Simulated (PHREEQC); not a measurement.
PHREEQC input (ion-association model, wateq4f.dat):

```
SOLUTION 1
  temp 20
  units mol/kgw
  pH 7 charge
  S(6) 0.02
  Fe(2) 0.02
  Cl 0.0048
  Cu(2) 0.0024
  F 0.0004
  Na 0.0004
END
```

Output (species under 1e-12 mol/kgw left out):

```
Initial solution 1.

-----------------------------Solution composition------------------------------

	Elements           Molality       Moles

	Cl                4.800e-03   4.800e-03
	Cu(2)             2.400e-03   2.400e-03
	F                 4.000e-04   4.000e-04
	Fe(2)             2.000e-02   2.000e-02
	Na                4.000e-04   4.000e-04
	S(6)              2.000e-02   2.000e-02

----------------------------Description of solution----------------------------

                                       pH  =   5.407      Charge balance
                                       pe  =   4.000
                        Activity of water  =   0.999
                 Ionic strength (mol/kgw)  =   6.021e-02
                       Mass of water (kg)  =   1.000e+00
                 Total alkalinity (eq/kg)  =   2.054e-12
                       Temperature (°C)  =  20.00
                  Electrical balance (eq)  =   2.435e-12
 Percent error, 100*(Cat-|An|)/(Cat+|An|)  =   0.00
                               Iterations  =   9
                                  Total H  = 1.110125e+02
                                  Total O  = 5.558623e+01

----------------------------Distribution of species----------------------------

                                               Log       Log       Log    mole V
   Species          Molality    Activity  Molality  Activity     Gamma  cm³/mol

   H+              4.619e-06   3.914e-06    -5.335    -5.407    -0.072      0.00
   OH-             2.167e-09   1.734e-09    -8.664    -8.761    -0.097     (0)
   H2O             5.551e+01   9.993e-01     1.744    -0.000     0.000     18.05
Cl            4.800e-03
   Cl-             4.751e-03   3.809e-03    -2.323    -2.419    -0.096     (0)
   FeCl+           4.160e-05   3.393e-05    -4.381    -4.469    -0.089     (0)
   CuCl+           7.180e-06   5.784e-06    -5.144    -5.238    -0.094     (0)
   CuCl2           1.105e-08   1.120e-08    -7.957    -7.951     0.006     (0)
Cu(2)         2.400e-03
   Cu+2            1.564e-03   7.236e-04    -2.806    -3.140    -0.335     (0)
   CuSO4           8.164e-04   8.278e-04    -3.088    -3.082     0.006     (0)
   CuCl+           7.180e-06   5.784e-06    -5.144    -5.238    -0.094     (0)
   CuF+            4.586e-06   3.723e-06    -5.339    -5.429    -0.091     (0)
   CuOH+           2.294e-06   1.848e-06    -5.639    -5.733    -0.094     (0)
   Cu2(OH)2+2      2.075e-06   9.016e-07    -5.683    -6.045    -0.362     (0)
   Cu(OH)2         9.721e-07   9.857e-07    -6.012    -6.006     0.006     (0)
   CuCl2           1.105e-08   1.120e-08    -7.957    -7.951     0.006     (0)
F             4.000e-04
   F-              3.702e-04   2.962e-04    -3.432    -3.528    -0.097     (0)
   FeF+            2.354e-05   1.911e-05    -4.628    -4.719    -0.091     (0)
   CuF+            4.586e-06   3.723e-06    -5.339    -5.429    -0.091     (0)
   HF              1.569e-06   1.591e-06    -5.804    -5.798     0.006     (0)
   NaF             5.324e-08   5.399e-08    -7.274    -7.268     0.006     (0)
   HF2-            2.167e-09   1.734e-09    -8.664    -8.761    -0.097     (0)
   H2F2            7.770e-12   7.879e-12   -11.110   -11.104     0.006     (0)
Fe(2)         2.000e-02
   Fe+2            1.395e-02   6.453e-03    -1.855    -2.190    -0.335     (0)
   FeSO4           5.984e-03   6.067e-03    -2.223    -2.217     0.006     (0)
   FeCl+           4.160e-05   3.393e-05    -4.381    -4.469    -0.089     (0)
   FeF+            2.354e-05   1.911e-05    -4.628    -4.719    -0.091     (0)
   FeOH+           4.369e-07   3.563e-07    -6.360    -6.448    -0.089     (0)
   FeHSO4+         1.896e-07   1.539e-07    -6.722    -6.813    -0.091     (0)
Na            4.000e-04
   Na+             3.891e-04   3.167e-04    -3.410    -3.499    -0.089     (0)
   NaSO4-          1.088e-05   8.918e-06    -4.963    -5.050    -0.087     (0)
   NaF             5.324e-08   5.399e-08    -7.274    -7.268     0.006     (0)
S(6)          2.000e-02
   SO4-2           1.319e-02   5.803e-03    -1.880    -2.236    -0.356     (0)
   FeSO4           5.984e-03   6.067e-03    -2.223    -2.217     0.006     (0)
   CuSO4           8.164e-04   8.278e-04    -3.088    -3.082     0.006     (0)
   NaSO4-          1.088e-05   8.918e-06    -4.963    -5.050    -0.087     (0)
   HSO4-           2.448e-06   1.984e-06    -5.611    -5.702    -0.091     (0)
   FeHSO4+         1.896e-07   1.539e-07    -6.722    -6.813    -0.091     (0)

------------------------------Saturation indices-------------------------------

  Phase               SI** log IAP   log K(293 K,   1 atm)

  Antlerite         1.68      9.97    8.29  Cu3(OH)4SO4
  Atacamite        -0.05      7.52    7.57  Cu2(OH)3Cl
  Brochantite       2.30     17.64   15.34  Cu4(OH)6SO4
  Chalcanthite     -2.72     -5.38   -2.66  CuSO4:5H2O
  Cu(OH)2          -1.16      7.67    8.83  Cu(OH)2
  CuF2             -9.74    -10.20   -0.45  CuF2
  CuF2:2H2O        -5.69    -10.20   -4.50  CuF2:2H2O
  CuOCuSO4         -9.68      2.30   11.97  CuO:CuSO4
  CuSO4            -8.61     -5.38    3.24  CuSO4
  H2(g)           -18.81    -21.94   -3.13  H2
  H2O(g)           -1.64     -0.00    1.64  H2O
  Halite           -7.49     -5.92    1.57  NaCl
  Langite           0.36     17.64   17.29  Cu4(OH)6SO4:H2O
  Melanothallite  -11.86     -7.98    3.88  CuCl2
  Melanterite      -2.16     -4.43   -2.27  FeSO4:7H2O
  Mirabilite       -7.89     -9.24   -1.35  Na2SO4:10H2O
  O2(g)           -47.28    -50.14   -2.85  O2
  Tenorite         -0.14      7.67    7.81  CuO
  Thenardite       -9.06     -9.24   -0.17  Na2SO4

**For a gas, SI = log10(fugacity). Fugacity = pressure * phi / 1 atm.
  For ideal gases, phi = 1.
```

No solid was allowed to form. The solution is supersaturated, for example in Brochantite, Antlerite, so a real one may precipitate; this is no full list. Fluoro complexes past AlF4- and FeF3 are missing from the database. Rows of some solids may be left out of the saturation table. The pe isn't typed and stays at its default of 4, so the indices of metals, sulfur and redox gases mean little.
